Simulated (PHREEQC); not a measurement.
0.2 mol of Quartz (SiO2) is brought to equilibrium with 1 kg of water holding 0.073 mol NaCl, at several temperatures. Oxygen alone is held at its pressure in air (log pO2 = -0.68). CO2 from the air is kept out. The run lets Quartz precipitate or redissolve, and no other solid.

Equilibrium calculation in PHREEQC: ion-association model, wateq4f.dat.

Problem. Predict pH, dissolved Si (mol/kgw), H4SiO4 (mol/kgw) at T (°C) = 10, 18, 82, 90.

Solution. 
```csv
T (°C),pH,dissolved Si (mol/kgw),H4SiO4 (mol/kgw)
10,7.04,6.00e-5,5.99e-5
18,6.90,8.04e-5,8.03e-5
82,6.10,0.000519,0.000519
90,6.03,0.000626,0.000625
```

Complexes and solids missing from the database can't appear. Away from 25 °C the constants follow the database's enthalpies or fits; those with neither stay at their 25 °C values.
